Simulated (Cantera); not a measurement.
Input (Python, Cantera) and output of one run.

```python
import numpy as np
import cantera as ct

gas_names = """
    NO2 N2 N Ca
""".split()
cond_names = """
    Ca(a) Ca(b) Ca(L) CaO(s) CaO(L)
""".split()


# ... load() reads the species with a 1 bar reference pressure and builds the phases ...
species = {s.name: s for s in load("nasa_gas.yaml", gas_names) + load("nasa_condensed.yaml", cond_names)}
# Each term lists the table entries of one substance; the one whose range holds T is used.
reactions = {
    '2 NO2(g) + 4 Ca = N2(g) + 4 CaO':
        [(-2, ['NO2']), (-4, ['Ca(a)', 'Ca(b)', 'Ca(L)']), (1, ['N2']), (4, ['CaO(s)', 'CaO(L)'])],
    '2 CaO + N(g) = NO2(g) + 2 Ca(g)':
        [(-2, ['CaO(s)', 'CaO(L)']), (-1, ['N']), (1, ['NO2']), (2, ['Ca'])],
}


def pick(names, T):
    return next(species[n] for n in names if species[n].thermo.min_temp <= T <= species[n].thermo.max_temp)


results = []
for label, terms in reactions.items():
    print(label)
    print("     T/K   dH/kJ  dS/(J/K)   dG/kJ   log10 K")
    for T in [300, 1048, 1148, 1248, 1348, 1448, 1548, 1648, 1748]:
        used = [(nu, pick(names, T)) for nu, names in terms]
        dH = sum(nu * s.thermo.h(T) for nu, s in used) / 1e6
        dS = sum(nu * s.thermo.s(T) for nu, s in used) / 1e3
        dG = dH - T * dS / 1e3
        logK = -dG * 1e6 / (ct.gas_constant * T * np.log(10))
        results.append((label, T, dH, dS, dG, logK, [s.name for _, s in used]))
        print(f"{T:8g} {dH:8.1f} {dS:8.1f} {dG:8.1f} {logK:8.2f}")
```

Result:

```
2 NO2(g) + 4 Ca = N2(g) + 4 CaO
     T/K   dH/kJ  dS/(J/K)   dG/kJ   log10 K
     300  -2608.7   -305.8  -2517.0   438.24
    1048  -2598.5   -285.9  -2298.8   114.58
    1148  -2632.6   -316.5  -2269.2   103.25
    1248  -2633.4   -317.2  -2237.5    93.65
    1348  -2634.0   -317.7  -2205.8    85.47
    1448  -2634.6   -318.1  -2174.0    78.42
    1548  -2635.1   -318.4  -2142.2    72.28
    1648  -2635.4   -318.6  -2110.3    66.89
    1748  -2635.6   -318.7  -2078.5    62.11
2 CaO + N(g) = NO2(g) + 2 Ca(g)
     T/K   dH/kJ  dS/(J/K)   dG/kJ   log10 K
     300   1187.2    320.0   1091.2  -190.00
    1048   1162.5    279.2    869.9   -43.36
    1148   1159.1    276.1    842.1   -38.32
    1248   1155.7    273.3    814.6   -34.10
    1348   1152.2    270.6    787.5   -30.51
    1448   1148.7    268.1    760.5   -27.43
    1548   1145.2    265.7    733.8   -24.76
    1648   1141.5    263.5    707.4   -22.42
    1748   1137.9    261.3    681.1   -20.35
```

Source: NASA polynomial tables (part measured, part estimated), evaluated in Cantera. Condensed species are held in their standard states even where they would react or evaporate.
